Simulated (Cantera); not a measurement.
A freely propagating, adiabatic, planar premixed flame of CH₄ : C₂H₆ : O₂ : N₂ = 1 : 0.82 : 3.75 : 14.1 (molar parts), equivalence ratio 1.3, unburnt at 575 K and 0.750 bar; mixture-averaged transport, grid criteria slope 0.08 and curve 0.16, no radiation.

Cantera simulation using GRI-Mech 3.0 (53 species, 325 reactions); the numbers are that mechanism's predictions, not measurements. Burning velocities carry a grid error of a few per cent, more on coarse grids.

**Question.** What does this change do: inlet temperature 575 to 350 K?

**Answer.** 
```
quantity                    before      after
------------------------  --------  ---------
laminar burning velocity  113 cm/s  44.8 cm/s
thermal thickness         0.427 mm   0.549 mm
peak x(H₂O₂)               3.58e-5    5.31e-5
peak x(CH₂O)               0.00190    0.00172
peak x(CO)                  0.0840     0.0799
```
